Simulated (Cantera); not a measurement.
Feed: 1 mol Si₂H₆, 0.33 mol CO₂, 1.7 mol H₂.

Equilibrium computed with Cantera from the NASA thermochemical tables; the gas is ideal and each condensed phase is pure. Candidate condensed phases: C, C₆H₆, C₇H₈, C₈H₁₈, H₂O, Si, SiC, SiO₂; 123 gas species. The feed counts by its element totals alone. Mutual solubility and eutectic melting of coexisting phases are not modelled. The tables hold silica as quartz up to 1696 K and as liquid above; real silica turns to tridymite and cristobalite and melts near 1996 K. Rates play no part.

Q: What condenses at these points (T in °C, P in Pa): (552, 21); (352, 5); (1052, 21); (1052, 5); (552, 5900)?

A: 
```json
[
 {"T (°C)": "552", "P in Pa": "21", "condensed phases": "Si + SiC + SiO₂", "Si condensed (%)": "100.0"},
 {"T (°C)": "352", "P in Pa": "5", "condensed phases": "Si + SiC + SiO₂", "Si condensed (%)": "100.0"},
 {"T (°C)": "1052", "P in Pa": "21", "condensed phases": "Si + SiC + SiO₂", "Si condensed (%)": "83.4"},
 {"T (°C)": "1052", "P in Pa": "5", "condensed phases": "Si + SiC", "Si condensed (%)": "67.4"},
 {"T (°C)": "552", "P in Pa": "5900", "condensed phases": "Si + SiC + SiO₂", "Si condensed (%)": "100.0"}
]
```
